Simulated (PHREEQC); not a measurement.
Predominance of As at 40 °C: total As 0.003 mol/kgw, in an inert sodium salt; pH is set by adding NaOH or an inert acid, and the ionic strength runs from 0.019 to 0.48 mol/kgw over the map. No CO2 enters from the air. The second axis is pe, inside the stability field of water, with full redox equilibrium. Solids allowed: Arsenolite, As_native. Others were left out.  Each point names the form that holds most of the As.

Computed with PHREEQC (ion-association model, wateq4f.dat).

**Question.** Which form predominates at each of these points? (1) pH 4, pe 12 (Eh 0.75 V); (2) pH 8, pe 5 (Eh 0.31 V); (3) pH 13, pe -2 (Eh -0.12 V); (4) pH 13, pe 1 (Eh 0.06 V); (5) pH 1, pe 14 (Eh 0.87 V); (6) pH 2, pe 5 (Eh 0.31 V).

**Answer.** (1) H2AsO4-; (2) HAsO4-2; (3) AsO4-3; (4) AsO4-3; (5) H3AsO4 (aq); (6) H3AsO3 (aq).

Phases and species missing from the database can't appear, and slow reactions may keep a real system off this map. Constants without temperature data keep their 25 °C values here.
